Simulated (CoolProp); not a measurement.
A single-stage vapour-compression cycle with the fluid: evaporating at 234.15 K (dew point), condensing at 279.15 K (bubble point), superheat 5 K, subcooling 2 K, compressor efficiency 0.75, no pressure losses. The same conditions are run with several fluids, on thermodynamics alone (safety and materials aside).

Computed with CoolProp (reference Helmholtz-energy equation of state of each fluid (ethane: Bücker 2006; 1-butene: Lemmon 2005; R142b: Lemmon 2006; ammonia: Gao 2020; R404A: Lemmon 2003; CH3F (R41): Lemmon 2006)). Blends and air are pseudo-pure fits.

```json
[
 {"fluid": "ethane", "cooling COP": "2.80", "pressure ratio": "3.43", "discharge temperature (K)": "316.9", "refrigerating effect (kJ/kg)": "284", "volumetric capacity (kJ/m³)": "3980"},
 {"fluid": "1-butene", "cooling COP": "?", "pressure ratio": "6.95", "discharge temperature (K)": "311.6", "refrigerating effect (kJ/kg)": "337", "volumetric capacity (kJ/m³)": "222"},
 {"fluid": "R142b", "cooling COP": "3.37", "pressure ratio": "?", "discharge temperature (K)": "313.8", "refrigerating effect (kJ/kg)": "191", "volumetric capacity (kJ/m³)": "246"},
 {"fluid": "ammonia", "cooling COP": "3.18", "pressure ratio": "7.07", "discharge temperature (K)": "415.8", "refrigerating effect (kJ/kg)": "1200", "volumetric capacity (kJ/m³)": "795"},
 {"fluid": "R404A", "cooling COP": "3.10", "pressure ratio": "?", "discharge temperature (K)": "304.5", "refrigerating effect (kJ/kg)": "143", "volumetric capacity (kJ/m³)": "1010"},
 {"fluid": "CH3F (R41)", "cooling COP": "2.97", "pressure ratio": "4.02", "discharge temperature (K)": "349.2", "refrigerating effect (kJ/kg)": "330", "volumetric capacity (kJ/m³)": "3800"}
]
```

Task: Complete the blanks.

Result: 
- 1-butene, cooling COP: 3.38
- R142b, pressure ratio: 7.16
- R404A, pressure ratio: 5.36
